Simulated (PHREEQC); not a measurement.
PHREEQC input (Pitzer model, pitzer.dat):

```
SOLUTION 1
  temp 5
  units mol/kgw
  pH 7 charge
  Na 0.91
END
```

Output:

```
Initial solution 1.

-----------------------------Solution composition------------------------------

	Elements           Molality       Moles

	Na                9.100e-01   9.100e-01

----------------------------Description of solution----------------------------

                                       pH  =  14.535      Charge balance
                                       pe  =   4.000
    Specific Conductance (µS/cm,   5°C)  = 86146
                        Density (g/cm³)  =   1.04145
                               Volume (L)  =   0.99515
                        Activity of water  =   0.970
                 Ionic strength (mol/kgw)  =   9.100e-01
                       Mass of water (kg)  =   1.000e+00
                 Total alkalinity (eq/kg)  =   9.100e-01
                       Temperature (°C)  =   5.00
                  Electrical balance (eq)  =  -3.479e-11
 Percent error, 100*(Cat-|An|)/(Cat+|An|)  =  -0.00
                               Iterations  =  13
                         Gamma iterations  =   4
                      Osmotic coefficient  =   0.93774
                         Density of water  =   0.99996
                                  Total H  = 1.119224e+02
                                  Total O  = 5.641622e+01

----------------------------Distribution of species----------------------------

                                                    MacInnes  MacInnes
                                MacInnes       Log       Log       Log    mole V
   Species          Molality    Activity  Molality  Activity     Gamma  cm³/mol

   OH-             9.100e-01   6.193e-01    -0.041    -0.208    -0.167     -3.80
   H+              5.529e-15   2.919e-15   -14.257   -14.535    -0.277      0.00
   H2O             5.551e+01   9.697e-01     1.744    -0.013     0.000     18.02
Na            9.100e-01
   Na+             9.100e-01   5.958e-01    -0.041    -0.225    -0.184     -1.57

------------------------------Saturation indices-------------------------------

  Phase               SI** log IAP   log K(278 K,   1 atm)

  H2O(g)           -2.07     -0.01    2.06  H2O

**For a gas, SI = log10(fugacity). Fugacity = pressure * phi / 1 atm.
  For ideal gases, phi = 1.
```

No solid was allowed to form. Complexes and solids missing from the database can't appear. Constants without temperature data keep their 25 °C values here. Rows of some solids may be left out of the saturation table. The pe isn't typed and stays at its default of 4, so the indices of metals, sulfur and redox gases mean little. Solids whose constants lack an enthalpy keep their 25 °C log K in the table.
